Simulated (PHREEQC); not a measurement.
Part of a PHREEQC output (ion-association model, phreeqc.dat) (species under 1e-09 mol/kgw left out):

```
Initial solution 1.

-----------------------------Solution composition------------------------------

	Elements           Molality       Moles

	C(4)              7.100e-03   7.100e-03
	Cl                2.200e-02   2.200e-02
	K                 2.000e-02   2.000e-02
	Li                2.200e-02   2.200e-02
	N(-3)             1.420e-02   1.420e-02

----------------------------Description of solution----------------------------

                                       pH  =  10.977      Charge balance
                                       pe  =   4.000
    Specific Conductance (µS/cm,  50°C)  = 8630
                        Density (g/cm³)  =   0.98963
                               Volume (L)  =   1.01299
                        Activity of water  =   0.998
                 Ionic strength (mol/kgw)  =   4.859e-02
                       Mass of water (kg)  =   1.000e+00
                 Total alkalinity (eq/kg)  =   3.420e-02
                       Total CO2 (mol/kg)  =   7.100e-03
                       Temperature (°C)  =  50.00
                  Electrical balance (eq)  =  -3.206e-15
 Percent error, 100*(Cat-|An|)/(Cat+|An|)  =  -0.00
                               Iterations  =   8
                                  Total H  = 1.110621e+02
                                  Total O  = 5.553396e+01

----------------------------Distribution of species----------------------------

                                               Log       Log       Log    mole V
   Species          Molality    Activity  Molality  Activity     Gamma  cm³/mol

   OH-             6.439e-03   5.188e-03    -2.191    -2.285    -0.094     -3.52
   H2O             5.551e+01   9.984e-01     1.744    -0.001     0.000     18.23
C(4)          7.100e-03
   CO3-2           6.527e-03   2.999e-03    -2.185    -2.523    -0.338     -4.43
   HCO3-           5.733e-04   4.721e-04    -3.242    -3.326    -0.084     26.02
   CO2             9.510e-09   9.617e-09    -8.022    -8.017     0.005     35.66
Cl            2.200e-02
   Cl-             2.200e-02   1.779e-02    -1.658    -1.750    -0.092     18.45
K             2.000e-02
   K+              2.000e-02   1.614e-02    -1.699    -1.792    -0.093      9.77
Li            2.200e-02
   Li+             2.200e-02   1.822e-02    -1.658    -1.739    -0.082     -1.78
N(-3)         1.420e-02
   NH3             1.413e-02   1.429e-02    -1.850    -1.845     0.005     24.87
   NH4+            6.551e-05   5.209e-05    -4.184    -4.283    -0.100     18.46

------------------------------Saturation indices-------------------------------

  Phase               SI** log IAP   log K(323 K,   1 atm)

  CO2(g)           -6.31     -8.02   -1.71  CO2
  H2(g)           -30.07    -33.20   -3.14  H2
  H2O(g)           -0.92     -0.00    0.92  H2O
  NH3(g)           -3.17     -1.84    1.32  NH3
  O2(g)           -15.50    -18.53   -3.03  O2
  Sylvite          -4.56     -3.54    1.02  KCl

**For a gas, SI = log10(fugacity). Fugacity = pressure * phi / 1 atm.
  For ideal gases, phi = 1.
```

Task: What share of the C does its main species hold, and what mean charge does dissolved C carry?

Result: CO3-2 holds 92 % of the C; over all its species the charge per C is -1.92.

Precipitation was switched off in this run. Away from 25 °C the constants follow the database's enthalpies or fits; those with neither stay at their 25 °C values. Rows of some solids may be left out of the saturation table. The pe isn't typed and stays at its default of 4, so the indices of metals, sulfur and redox gases mean little. Solids whose constants lack an enthalpy keep their 25 °C log K in the table.
